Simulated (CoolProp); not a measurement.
A single-stage vapour-compression cycle with the fluid: evaporating at 299.15 K (dew point), condensing at 340.15 K (bubble point), superheat 0 K, subcooling 0 K, compressor efficiency 0.85, no pressure losses. The same conditions are run with several fluids, on thermodynamics alone (safety and materials aside).

The numbers come from the reference Helmholtz-energy equation of state of each fluid (fluoroethane (R161): Wu 2012; propylene: Lemmon 2013; propane: Lemmon 2009; diethyl ether: Thol 2014; n-butane: Bücker 2006; R142b: Lemmon 2006) in CoolProp.

```
fluid                cooling COP  pressure ratio  discharge temperature (K)  refrigerating effect (kJ/kg)  volumetric capacity (kJ/m³)
-------------------  -----------  --------------  -------------------------  ----------------------------  ---------------------------
fluoroethane (R161)   (withheld)            2.65                      357.0                           236                         5210
propylene                   4.23            2.46                      351.6                           210                         5260
propane                     4.31            2.50                      347.1                           210                         4450
diethyl ether               5.15      (withheld)                      340.2                           266                          613
n-butane                    4.97      (withheld)                      340.2                           255                         1620
R142b                       4.99      (withheld)                 (withheld)                           145                   (withheld)
```

**Question.** Complete the blanks.

**Answer.** 
- fluoroethane (R161), cooling COP: 4.67
- diethyl ether, pressure ratio: 3.82
- n-butane, pressure ratio: 3.01
- R142b, pressure ratio: 2.97
- R142b, discharge temperature (K): 344.3
- R142b, volumetric capacity (kJ/m³): 2250

The compression ends wet for: diethyl ether; n-butane.
